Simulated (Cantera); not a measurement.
Charge: 1 mol CCl4, 0.014 mol CH4, 0.18 mol H2, at 1948.15 K.

Cantera equilibrium calculation (NASA polynomials, part measured and part estimated; ideal gas, pure solids and liquids). Candidate condensed phases: C, C6H6, C7H8, C8H18; 91 gas species. Kinetics and transport are ignored.

Problem. At 0.0370 bar, list the 4 most abundant gas species with their mole fractions, and the condensed phases.

Solution. Cl 0.820, HCl 0.111, Cl2 0.0687, C2Cl2 3.20e-5. Condensed: C(graphite).
